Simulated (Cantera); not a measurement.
A Cantera script and what it prints.

```python
import numpy as np
import cantera as ct

gas_names = [...]  # 139 gases of nasa_gas.yaml made of C, H, N, O, Ti
cond_names = """
    C(gr) C6H6(L) C7H8(L) C8H18(L),n-octa H2O(s) H2O(L) Ti(a) Ti(b) Ti(L) TiC(s) TiC(L) TiN(s) TiN(L)
    TiO(a) TiO(b) TiO(L) TiO2(ru) TiO2(L) Ti2O3(a) Ti2O3(b) Ti2O3(L) Ti3O5(a) Ti3O5(b) Ti3O5(L) Ti4O7(s)
    Ti4O7(L)
""".split()


# ... load() reads the species with a 1 bar reference pressure and builds the phases ...
atoms = {
    'Ti(OiPr)4': {'Ti': 1, 'C': 12, 'H': 28, 'O': 4},
    'N2': {'N': 2},
    'C3H8': {'C': 3, 'H': 8},
}
top_T = {'C(gr)': 4500}  # K; cautious upper limits of use, not melting points


# ... equilibrate(T, P, feed) seeds the gas with the atoms and calls Mixture.equilibrate('TP', solver="vcs", rtol=1e-11, max_steps=5000) ...
results = []
feed = {'Ti(OiPr)4': 1, 'N2': 0.52, 'C3H8': 0.6}  # mol
P = 100000  # Pa
for T in [1500, 1600, 1700, 1800, 1900, 2000, 2100]:
    mix = equilibrate(T, P, feed)
    results.append((T, P, feed, dict(zip(mix.species_names, mix.species_moles))))

top = {s: max(r[3][s] / sum(r[3][g] for g in gas_names) for r in results) for s in gas_names}
cols = sorted((s for s in top if top[s] > 0.0001), key=lambda s: -top[s])[:5]
seen = [c for c in cond_names if any(r[3].get(c, 0) > 1e-12 for r in results)]
print("log10 of partial pressures in bar; condensed amounts in mol")
print(f"{'T/K':>10s}" + "".join(f"{s[:9]:>10s}" for s in cols + seen))
for T, P, feed, n in results:
    ng = sum(n[g] for g in gas_names)
    print(f"{T:10.4g}" + "".join(f"{np.log10(max(n[s] / ng * P / 1e5, 1e-99)):10.3f}" for s in cols)
          + "".join(f"{n.get(c, 0):10.4g}" for c in seen))
```

Result:

```
log10 of partial pressures in bar; condensed amounts in mol
       T/K        H2        CO        N2       HCN         H     C(gr)    TiC(s)    TiN(s)
      1500    -0.099    -0.711    -2.095    -4.073    -4.804     9.479    0.2915    0.7085
      1600    -0.107    -0.718    -1.607    -3.546    -4.318     8.775         1         0
      1700    -0.106    -0.718    -1.609    -3.294    -3.885     8.774         1         0
      1800    -0.107    -0.718    -1.612    -3.071    -3.499     8.767         1         0
      1900    -0.107    -0.719    -1.617    -2.873    -3.154     8.751         1         0
      2000    -0.108    -0.719    -1.624    -2.697    -2.843     8.725         1         0
      2100    -0.109    -0.719    -1.633    -2.539    -2.561     8.684         1         0
```

Cantera equilibrium calculation (NASA polynomials, part measured and part estimated; ideal gas, pure solids and liquids). The feed counts by its element totals alone. Mutual solubility and eutectic melting of coexisting phases are not modelled. TiN, TiC: taken at fixed stoichiometry. Condensed phases not in the tables: solid solutions among these carbides, nitrides and lower oxides.
